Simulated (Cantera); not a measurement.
A perfectly stirred reactor is fed with 64.7 % CH₄, 31.7 % CO₂, 3.62 % N₂, at 3750 Torr; it is held at 1998 K, and followed from long to short residence time.

Model: GRI-Mech 3.0 (53 species, 325 reactions), integrated in Cantera. GRI-Mech 3.0 stops at C3 and has no aromatics, soot or wall deposition, so with more carbon than oxygen in the feed, carbon stays in small species such as C2H2 where larger ones or solid carbon would form.

### Question
Predict: x(CH₄) at τ = 2.00 s; x(CO₂) at τ = 2.00 s; x(CH₃) at τ = 2.00 s; x(H) at τ = 2.00 s; x(CH₄) at τ = 15.0 ms; x(CO₂) at τ = 15.0 ms; x(CH₃) at τ = 15.0 ms; x(H) at τ = 15.0 ms; x(O) at τ = 15.0 ms.

### Answer
| Quantity | Result |
|---|---|
| x(CH₄) at τ = 2.00 s | 0.00963 |
| x(CO₂) at τ = 2.00 s | 0.000163 |
| x(CH₃) at τ = 2.00 s | 0.000183 |
| x(H) at τ = 2.00 s | 0.000542 |
| x(CH₄) at τ = 15.0 ms | 0.0305 |
| x(CO₂) at τ = 15.0 ms | 0.0106 |
| x(CH₃) at τ = 15.0 ms | 0.000609 |
| x(H) at τ = 15.0 ms | 0.000498 |
| x(O) at τ = 15.0 ms | 1.80e-9 |
